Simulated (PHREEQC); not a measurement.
0.07 g of hydrous ferric oxide (600 m²/g; 0.2 weak and 0.005 strong sites per Fe, Dzombak-Morel constants, diffuse double layer) in 1 kg of water with 0.05 mol/kgw of an inert sodium salt and 3.2e-05 mol/kgw CuCl2, at 25 °C; the pH is set by adding NaOH or the inert anion's acid. Oxygen alone is held at its pressure in air (log pO2 = -0.68). CO2 from the air is kept out. Nothing may precipitate in this run.

Equilibrium calculation in PHREEQC: ion-association model, wateq4f.dat.

```
pH   Cu sorbed (%)  surface charge σ (C/m²)  surface potential ψ (mV)
---  -------------  -----------------------  ------------------------
3              0.0                    0.357                       169
3.5            0.1                    0.335                       166
4              0.7                    0.294                       160
4.5            4.3                    0.239                       149
5             15.2                    0.184                       136
5.5           40.9                    0.138                       121
6             76.9                    0.106                       108
6.5           94.5                    0.077                        92
7             98.4                    0.052                        73
7.5           98.8                    0.031                        51
8             98.6                    0.015                        27
8.5           98.3                    0.001                         2
9             97.9                   -0.012                       -23
```

The database's constant for dissolved Cu(OH)2 is higher than later reviews accept. The oxide is taken as insoluble; below pH 4 it would dissolve.
